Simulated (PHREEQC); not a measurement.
**City or well water: an equilibrium model**

Model water analysis in mmol/kgw, 25 °C, pH 7.97, pe -0.2:

```json
[
 {"constituent": "Na", "mmol/kgw": "4.14"},
 {"constituent": "K", "mmol/kgw": "0.246"},
 {"constituent": "Ca", "mmol/kgw": "1.4"},
 {"constituent": "Mg", "mmol/kgw": "3.58"},
 {"constituent": "Cl", "mmol/kgw": "5.04"},
 {"constituent": "S(6)", "mmol/kgw": "1.11"},
 {"constituent": "Alkalinity (meq/kgw)", "mmol/kgw": "7.15"},
 {"constituent": "B", "mmol/kgw": "0.0613"},
 {"constituent": "N(-3)", "mmol/kgw": "0.0236"},
 {"constituent": "Ba", "mmol/kgw": "0.00759"},
 {"constituent": "Si", "mmol/kgw": "0.389"},
 {"constituent": "Fe(2)", "mmol/kgw": "0.0244"}
]
```

Valence states are taken as typed.

Computed with PHREEQC (ion-association model, phreeqc.dat).

```json
{
 "ionic_strength": "0.0187 mol/kgw",
 "specific_conductance": "1350 µS/cm",
 "charge_balance_error": "0.1 %"
}
```

| species | molality | activity | log γ |
|---|---|---|---|
| HCO3- | 0.00665 | 0.00585 | -0.056 |
| Cl- | 0.00504 | 0.00439 | -0.060 |
| Na+ | 0.00412 | 0.00361 | -0.057 |
| Mg+2 | 0.00317 | 0.00191 | -0.220 |
| Ca+2 | 0.00124 | 0.000740 | -0.225 |
| SO4-2 | 0.000819 | 0.000483 | -0.229 |
| H4SiO4 | 0.000383 | 0.000385 | 0.002 |
| K+ | 0.000245 | 0.000214 | -0.060 |
| MgSO4 | 0.000215 | 0.000216 | 0.002 |
| MgHCO3+ | 0.000150 | 0.000131 | -0.059 |
| CO2 | 0.000140 | 0.000141 | 0.002 |
| CaSO4 | 6.34e-5 | 6.36e-5 | 0.002 |
| CaHCO3+ | 6.26e-5 | 5.52e-5 | -0.055 |
| H3BO3 | 5.77e-5 | 5.80e-5 | 0.002 |
| MgCO3 | 4.64e-5 | 4.66e-5 | 0.002 |

No solid was allowed to form. Saturation is exceeded, for instance for Siderite, Barite; the values hold only as long as no solid forms. Complexes and solids missing from the database can't appear.
